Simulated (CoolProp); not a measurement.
R1234yf at 298.15 K and 1.4 MPa is throttled through a valve to 0.413 MPa with no heat exchange. Each further row changes one setting.

Computed with CoolProp (reference Helmholtz-energy equation of state, Lemmon 2022).

```tsv
case	temperature change (K)	final phase	final density (kg/m³)
as stated	-16.8	two-phase, vapour fraction 0.145	142
outlet pressure 0.124 MPa	-49.8	two-phase, vapour fraction 0.364	19.6
outlet pressure 0.537 MPa	-8.3	two-phase, vapour fraction 0.075	298
```
